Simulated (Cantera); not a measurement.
A perfectly stirred reactor is fed with 3.14 % C₂H₆, 20.3 % O₂, 76.5 % N₂, equivalence ratio 0.54, at 1.00 bar; it is adiabatic with a 600 K inlet, and is followed from long to short residence time, starting on the burning branch (τ in s: 0.14, 0.06, 0.026, 0.011, 0.0047, 0.002, 0.00087, 0.00037, 0.00016, 6.9e-05, 2.9e-05).

Model: GRI-Mech 3.0 (53 species, 325 reactions), integrated in Cantera.

x: mole fraction; the columns are a selection and need not sum to one.

| τ (s) | T (K) | x C₂H₆ | x O₂ | x C₂H₄ | x CO | x OH |
|---|---|---|---|---|---|---|
| 0.14 | 1815 | 8.07e-7 | 0.0918 | 2.41e-6 | 0.000333 | 0.00123 |
| 0.060 | 1810 | 1.47e-6 | 0.0918 | 4.03e-6 | 0.000568 | 0.00157 |
| 0.026 | 1803 | 2.60e-6 | 0.0918 | 6.30e-6 | 0.000962 | 0.00199 |
| 0.011 | 1792 | 4.64e-6 | 0.0919 | 9.37e-6 | 0.00164 | 0.00250 |
| 0.0047 | 1775 | 8.30e-6 | 0.0922 | 1.31e-5 | 0.00273 | 0.00304 |
| 0.0020 | 1749 | 1.53e-5 | 0.0928 | 1.75e-5 | 0.00452 | 0.00356 |
| 0.00087 | 1712 | 2.94e-5 | 0.0941 | 2.35e-5 | 0.00741 | 0.00394 |
| 0.00037 | 1656 | 6.54e-5 | 0.0969 | 3.59e-5 | 0.0126 | 0.00398 |
| 0.00016 | 1556 | ? | ? | ? | ? | ? |
| 6.9e-5 | 600 | 0.0314 | 0.203 | <1e-12 | <1e-12 | <1e-12 |
| 2.9e-5 | 600 | 0.0314 | 0.203 | <1e-12 | <1e-12 | <1e-12 |

Task: Complete the blanks.

Result: 
- 0.00016, x C₂H₆: 0.000231
- 0.00016, x O₂: 0.105
- 0.00016, x C₂H₄: 0.000108
- 0.00016, x CO: 0.0239
- 0.00016, x OH: 0.00295
